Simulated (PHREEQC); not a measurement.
Make-up at 75 °C: 0.055 mol/kgw HF, 0.0052 mol/kgw H2SiF6 and 0.038 mol/kgw HCl. Closed to the air; pH follows from the charge balance.

Computed with PHREEQC (ion-association model, phreeqc.dat).

Task: Give the saturation index SI = log(IAP/K) of SiO2(a) (SiO2), Quartz (SiO2), Chalcedony (SiO2), before anything precipitates. Which could form?

Result: SiO2(a) -2.39; Quartz -1.40; Chalcedony -1.69. All of them are undersaturated. (pH 1.39.)

Away from 25 °C the constants follow the database's enthalpies or fits; those with neither stay at their 25 °C values. SiF6-2 is the database's only silicon fluoride.

A positive SI says that a solid can form, not how fast.
